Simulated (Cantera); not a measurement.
What does this Cantera script print?

```python
import numpy as np
import cantera as ct

gas = ct.Solution("gri30.yaml")
gas.TPX = 1048, 1000000, {'C2H4': 0.0032, 'O2': 0.024, 'N2': 1}
inlet = ct.Reservoir(gas, clone=True)

reactor = ct.IdealGasConstPressureReactor(gas, energy="off", clone=False)
exhaust = ct.Reservoir(gas, clone=True)
tau = [1.8, 0.71, 0.28, 0.11, 0.045, 0.018, 0.0071, 0.0028, 0.0011, 0.00044, 0.00018][0]
for a, b in ((inlet, reactor), (reactor, exhaust)):
    ct.MassFlowController(a, b, mdot=lambda t: reactor.mass / tau)
net = ct.ReactorNet([reactor])
show = ['C2H4', 'O2', 'CH3', 'HCO', 'NO', 'C2H']

rows = []
print(f"{'tau/s':>10s}{'T/K':>9s}" + "".join(f"{s:>11s}" for s in show))
for tau in [1.8, 0.71, 0.28, 0.11, 0.045, 0.018, 0.0071, 0.0028, 0.0011, 0.00044, 0.00018]:
    net.initial_time = 0.0
    net.advance(30 * tau)
    before = gas.X
    net.advance(40 * tau)
    drift = np.max(np.abs(gas.X - before) / (gas.X + 1e-9))
    rows.append([gas.T, *gas[show].X, drift])
    print(f"{tau:10.3e}{gas.T:9.1f}" + "".join(f"{x:11.3e}" for x in gas[show].X))
```

It prints:

```
     tau/s      T/K       C2H4         O2        CH3        HCO         NO        C2H
 1.800e+00   1048.0  5.761e-05  1.459e-02  3.335e-08  7.749e-11  9.757e-11  3.693e-14
 7.100e-01   1048.0  9.547e-05  1.491e-02  5.517e-08  1.922e-10  5.482e-11  8.808e-14
 2.800e-01   1048.0  1.595e-04  1.539e-02  9.092e-08  4.691e-10  2.952e-11  2.084e-13
 1.100e-01   1048.0  2.690e-04  1.608e-02  1.492e-07  1.119e-09  1.607e-11  4.800e-13
 4.500e-02   1048.0  4.436e-04  1.694e-02  2.362e-07  2.474e-09  9.737e-12  1.002e-12
 1.800e-02   1048.0  7.319e-04  1.805e-02  3.668e-07  5.239e-09  6.393e-12  1.891e-12
 7.100e-03   1048.0  1.181e-03  1.940e-02  5.407e-07  1.005e-08  4.112e-12  2.891e-12
 2.800e-03   1048.0  1.796e-03  2.089e-02  7.206e-07  1.577e-08  2.190e-12  3.000e-12
 1.100e-03   1048.0  2.475e-03  2.226e-02  8.161e-07  1.681e-08  7.795e-13  1.553e-12
 4.400e-04   1048.0  2.962e-03  2.312e-02  6.862e-07  7.650e-09  1.164e-13  1.951e-13
 1.800e-04   1048.0  3.115e-03  2.336e-02  4.955e-15  2.242e-18 -7.417e-26  4.563e-28
```

Computed with Cantera and GRI-Mech 3.0 (53 species, 325 reactions). GRI-Mech 3.0 was tuned for natural gas; its chemistry of ethylene as a main component is partial and can be far from experiment.
